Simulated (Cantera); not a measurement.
# Counterflow diffusion flame

A counterflow diffusion flame at 465 Torr, nozzles 20 mm apart: fuel side 100 % C2H6 at 475 K, oxidiser side 25.0 % O2, 75.0 % N2 at 525 K, fuel mass flux 1.2 times the oxidiser's; mixture-averaged transport, no radiation.

Cantera simulation using GRI-Mech 3.0 (53 species, 325 reactions); the numbers are that mechanism's predictions, not measurements. GRI-Mech 3.0 has no aromatics or soot, which form on the fuel side of real flames. The maximum strain rate includes the flame's own expansion and is several times the mean.

| oxidiser flux (kg/m²/s) | max strain (1/s) | mean strain (1/s) | T max (K) | peak x OH | peak x H | peak x NO | peak x CO | peak x C2H2 |
|---|---|---|---|---|---|---|---|---|
| 0.15 | 245 | 37.3 | 2205 | 0.0128 | 0.00795 | 0.000377 | 0.0923 | 0.0500 |
| 0.23 | 358 | 57.1 | 2177 | 0.0126 | 0.00847 | 0.000337 | 0.0906 | 0.0479 |
| 0.34 | 507 | 84.5 | 2157 | 0.0124 | 0.00898 | 0.000306 | 0.0895 | 0.0462 |
| 0.5 | 714 | 124 | 2133 | 0.0121 | 0.00940 | 0.000269 | 0.0882 | 0.0439 |
| 0.73 | 1000 | 181 | 2110 | 0.0117 | 0.00975 | 0.000231 | 0.0873 | 0.0415 |
| 1.1 | 1450 | 273 | 2082 | 0.0112 | 0.0100 | 0.000188 | 0.0868 | 0.0384 |
| 1.6 | 2020 | 398 | 2051 | 0.0105 | 0.0100 | 0.000146 | 0.0869 | 0.0348 |
| 2.4 | 2910 | 596 | 2009 | 0.00948 | 0.00975 | 9.95e-5 | 0.0879 | 0.0298 |
| 3.5 | 4060 | 870 | 1952 | 0.00812 | 0.00890 | 5.70e-5 | 0.0898 | 0.0235 |
x: mole fraction; the columns are a selection and need not sum to one.
